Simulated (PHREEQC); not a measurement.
TMAH is added in steps, without added water, to 1 kg of water holding 0.29 mol LiBr, 0.0031 mol SrCl2 and 1.4e-06 mol H4SiO4, at 25 °C. Oxygen alone is held at its pressure in air (log pO2 = -0.68). The system is closed to CO2. The run lets Chalcedony precipitate or redissolve, and no other solid.

Base run: PHREEQC, ion-association model, wateq4f.dat. Each further column changes one thing. The table gives pH.

| TMAH added (mol) | base | LiBr left out | LiBr from 0.29 to 0.029 mol/kgw | 0.2 mol/kgw Cs2SO4 added | no solid may form |
|---|---|---|---|---|---|
| 0 | 6.96 | 6.99 | 6.98 | 7.26 | 6.96 |
| 4.9e-05 | 9.52 | 9.64 | 9.60 | 9.47 | 9.52 |
| 7.35e-05 | 9.69 | 9.81 | 9.78 | 9.64 | 9.69 |
| 0.0001225 | 9.92 | 10.04 | 10.00 | 9.87 | 9.92 |
| 0.0001715 | 10.06 | 10.18 | 10.15 | 10.01 | 10.06 |
| 0.000196 | 10.12 | 10.24 | 10.20 | 10.07 | 10.12 |
| 0.000245 | 10.22 | 10.34 | 10.30 | 10.17 | 10.22 |
| 0.000294 | 10.30 | 10.42 | 10.38 | 10.25 | 10.30 |
| 0.0003185 | 10.33 | 10.45 | 10.42 | 10.28 | 10.33 |
| 0.0003675 | 10.39 | 10.51 | 10.48 | 10.35 | 10.39 |
| 0.0004165 | 10.45 | 10.57 | 10.53 | 10.40 | 10.45 |
| 0.000441 | 10.47 | 10.59 | 10.56 | 10.42 | 10.47 |
| 0.00049 | 10.52 | 10.64 | 10.60 | 10.47 | 10.52 |

(CH3)4N+ isn't in the database: it is added as a free cation with an ion size of 4 Å. The ionic strength passes 0.7 mol/kgw, the rough limit of the ion-association models, in part of: 0.2 mol/kgw Cs2SO4 added. Solids allowed in the column '0.2 mol/kgw Cs2SO4 added': Celestite, Chalcedony.
